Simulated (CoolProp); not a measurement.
A single-stage vapour-compression cycle with the fluid: evaporating at 224.15 K (dew point), condensing at 248.15 K (bubble point), superheat 10 K, subcooling 2 K, compressor efficiency 0.85, no pressure losses. The same conditions are run with several fluids, on thermodynamics alone (safety and materials aside).

Model: reference Helmholtz-energy equation of state of each fluid (vinyl chloride: Thol 2022; 1-butene: Lemmon 2005; C2F6 (R116): Lemmon 2006; ethane: Bücker 2006; CH2F2 (R32): Tillner-Roth 1997; sulfur dioxide: Gao 2016), in CoolProp.

### Question
Rank vinyl chloride, 1-butene, C2F6 (R116), ethane, CH2F2 (R32), sulfur dioxide by cooling COP, highest first.

### Answer
1-butene (7.37), vinyl chloride (7.18), CH2F2 (R32) (7.02), sulfur dioxide (6.92), ethane (6.87), C2F6 (R116) (6.79)

```json
[
 {"fluid": "vinyl chloride", "pressure ratio": "3.43", "discharge temperature (K)": "297.7", "refrigerating effect (kJ/kg)": "358", "volumetric capacity (kJ/m³)": "212"},
 {"fluid": "1-butene", "pressure ratio": "3.47", "discharge temperature (K)": "275.0", "refrigerating effect (kJ/kg)": "398", "volumetric capacity (kJ/m³)": "153"},
 {"fluid": "C2F6 (R116)", "pressure ratio": "2.33", "discharge temperature (K)": "259.4", "refrigerating effect (kJ/kg)": "86.3", "volumetric capacity (kJ/m³)": "2610"},
 {"fluid": "ethane", "pressure ratio": "2.16", "discharge temperature (K)": "276.5", "refrigerating effect (kJ/kg)": "384", "volumetric capacity (kJ/m³)": "3760"},
 {"fluid": "CH2F2 (R32)", "pressure ratio": "2.89", "discharge temperature (K)": "299.9", "refrigerating effect (kJ/kg)": "352", "volumetric capacity (kJ/m³)": "1130"},
 {"fluid": "sulfur dioxide", "pressure ratio": "4.01", "discharge temperature (K)": "328.4", "refrigerating effect (kJ/kg)": "399", "volumetric capacity (kJ/m³)": "163"}
]
```
